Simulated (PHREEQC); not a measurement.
4.1 g of hydrous ferric oxide (600 m²/g; 0.2 weak and 0.005 strong sites per Fe, Dzombak-Morel constants, diffuse double layer) in 1 kg of water with 0.05 mol/kgw of an inert sodium salt and 2.2e-05 mol/kgw CuSO4 and 0.0011 mol/kgw BaCl2, at 25 °C; the pH is set by adding NaOH or the inert anion's acid. Oxygen is held at 0.21 atm. CO2 from the air is kept out. Precipitation was switched off in this run.

The series has 13 steps of pH, from 4 to 12.

Equilibrium calculation in PHREEQC: ion-association model, wateq4f.dat.

Question: Near which pH is half of the S sorbed, and on which side is more sorbed?

Answer: Near pH 7.1, with more sorbed at lower pH.

Question: Near which pH is half of the Cu sorbed, and on which side is more sorbed?

Answer: Near pH 4.2, with more sorbed at higher pH.

Question: Near which pH is half of the Ba sorbed, and on which side is more sorbed?

Answer: Near pH 8.9, with more sorbed at higher pH.

Along this series the solution becomes supersaturated in solids that the run did not let form, among them Barite. Species that the database lacks are ignored. The database's constant for dissolved Cu(OH)2 is higher than later reviews accept.
